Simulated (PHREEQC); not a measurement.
Predominance of Fe at 10 °C: total Fe 1e-05 mol/kgw, C(4) 0.0006, in an inert sodium salt; pH is set by adding NaOH or an inert acid, and the ionic strength runs from 0.10 to 0.42 mol/kgw over the map. No CO2 enters from the air. The second axis is log10 of total P in mol/kgw; Fe is present as Fe(3), under 0.21 atm of O2. Solids allowed: Goethite, Strengite. Others were left out.  Each point names the form that holds most of the Fe.

Equilibrium calculation in PHREEQC: ion-association model, wateq4f.dat.

```
log total P | pH from 1 to 9 in steps of 0.5
  -1.2 | b  b  b  c  c  c  c  c  a  a  a  a  a  a  a  a  a
  -1.7 | b  b  b  c  c  c  c  a  a  a  a  a  a  a  a  a  a
  -2.2 | b  b  b  c  c  c  a  a  a  a  a  a  a  a  a  a  a
  -2.7 | b  b  b  c  c  a  a  a  a  a  a  a  a  a  a  a  a
  -3.2 | b  b  b  c  a  a  a  a  a  a  a  a  a  a  a  a  a
  -3.7 | b  b  b  a  a  a  a  a  a  a  a  a  a  a  a  a  a
  -4.2 | d  b  b  a  a  a  a  a  a  a  a  a  a  a  a  a  a
  -4.7 | d  d  a  a  a  a  a  a  a  a  a  a  a  a  a  a  a
  -5.2 | d  d  a  a  a  a  a  a  a  a  a  a  a  a  a  a  a
  -5.7 | d  d  a  a  a  a  a  a  a  a  a  a  a  a  a  a  a
  -6.2 | d  d  a  a  a  a  a  a  a  a  a  a  a  a  a  a  a
  -6.7 | d  d  a  a  a  a  a  a  a  a  a  a  a  a  a  a  a
  -7.2 | d  d  a  a  a  a  a  a  a  a  a  a  a  a  a  a  a
```

Key: a = Goethite (solid), b = FeH2PO4+2, c = Strengite (solid), d = Fe+3.

Phases and species missing from the database can't appear, and slow reactions may keep a real system off this map. H3PO4, which wateq4f.dat lacks, is added to it with the constant of phreeqc.dat. Constants without temperature data keep their 25 °C values here.
